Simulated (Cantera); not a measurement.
## Reactions in the system F-Mg-S

Cantera with NASA thermochemical tables; ideal gases at 1 bar, condensed phases pure. Values are per mole of reaction as written; species without (g) are pure solids or liquids, kept so even where they would boil at 1 bar.

6 F(g) + MgS = SF₆(g) + Mg(g)

| T (K) | ΔH° (kJ) | ΔS° (J/K) | ΔG° (kJ) | log10 K |
|---|---|---|---|---|
| 1723 | -1226.9 | -604.1 | -186.0 | 5.64 |
| 1748 | -1227.0 | -604.2 | -170.9 | 5.11 |
| 1773 | -1227.1 | -604.3 | -155.8 | 4.59 |
| 1798 | -1227.2 | -604.3 | -140.7 | 4.09 |
| 1823 | -1227.4 | -604.4 | -125.5 | 3.60 |
| 1848 | -1227.5 | -604.5 | -110.4 | 3.12 |
| 1873 | -1227.6 | -604.5 | -95.3 | 2.66 |
| 1898 | -1227.7 | -604.6 | -80.2 | 2.21 |
